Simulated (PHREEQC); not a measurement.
**Acid mine or pickling water (model solution)**

A made-up water analysis in mg/L, 25 °C, pH 3.47, pe 8.7:

```json
[
 {"constituent": "Na", "mg/L": "189"},
 {"constituent": "K", "mg/L": "2.94"},
 {"constituent": "Ca", "mg/L": "145"},
 {"constituent": "Mg", "mg/L": "14.1"},
 {"constituent": "Cl", "mg/L": "33.1"},
 {"constituent": "S(6) as SO4", "mg/L": "801"},
 {"constituent": "Ba", "mg/L": "2.75"},
 {"constituent": "O(0) (dissolved oxygen)", "mg/L": "0.054"},
 {"constituent": "Fe(3)", "mg/L": "1.12"},
 {"constituent": "Zn", "mg/L": "0.583"},
 {"constituent": "Mn(2)", "mg/L": "0.839"},
 {"constituent": "Li", "mg/L": "0.309"}
]
```

Na is adjusted to close the charge balance.
Valence states are taken as typed.

The numbers come from PHREEQC with the ion-association model, phreeqc.dat.

Each row changes one thing in this solution. No solid was allowed to form.

| case | ionic strength (mol/kgw) | SO4-2 (mol/kgw) | Ca+2 (mol/kgw) | CaSO4 (mol/kgw) | Mg+2 (mol/kgw) | MgSO4 (mol/kgw) | SI of Gypsum (CaSO4:2H2O) | SI of Jarosite-K (KFe3(SO4)2(OH)6) |
|---|---|---|---|---|---|---|---|---|
| as made | 0.0248 | 0.00683 | 0.00263 | 0.000988 | 0.000387 | 0.000194 | -0.67 | +0.75 |
| Ba from 2.75 to 1.38 mg/L | 0.0248 | 0.00683 | 0.00263 | 0.000989 | 0.000387 | 0.000194 | -0.67 | +0.75 |
| all concentrations times 4 at the same typed pH | 0.0890 | 0.0244 | 0.00873 | 0.00580 | 0.00122 | 0.00111 | +0.10 | +2.92 |
| K from 2.94 to 5.88 mg/L | 0.0248 | 0.00683 | 0.00263 | 0.000988 | 0.000387 | 0.000194 | -0.67 | +1.05 |
| temperature from 25 to 75 °C at the same typed pH | 0.0232 | 0.00626 | 0.00252 | 0.00110 | 0.000255 | 0.000325 | -0.63 | +0.19 |

Some of these states are supersaturated (in Barite, Jarosite-K, for instance). Constants without temperature data keep their 25 °C values here.
